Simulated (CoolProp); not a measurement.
The fluid at 412.84 K and 3.35 MPa is throttled through a valve to 1.66 MPa with no heat exchange. The same conditions are run with several fluids, on thermodynamics alone (safety and materials aside).

Values from CoolProp's reference Helmholtz-energy equation of state of each fluid (CH2F2 (R32): Tillner-Roth 1997; propylene: Lemmon 2013; R134a: Tillner-Roth 1994; R22: Kamei 1995; CF3OCH3 (HFE-143m): Akasaka 2012).

| fluid | temperature change (K) | final density (kg/m³) |
|---|---|---|
| CH2F2 (R32) | -15.6 | ___ |
| propylene | -13.6 | ___ |
| R134a | -15.1 | ___ |
| R22 | ___ | ___ |
| CF3OCH3 (HFE-143m) | -17.5 | 59.9 |

**Question.** Complete the blanks.

**Answer.** 
- CH2F2 (R32), final density (kg/m³): 28.2
- propylene, final density (kg/m³): 23.3
- R134a, final density (kg/m³): 58.5
- R22, temperature change (K): -16.2
- R22, final density (kg/m³): 48.1
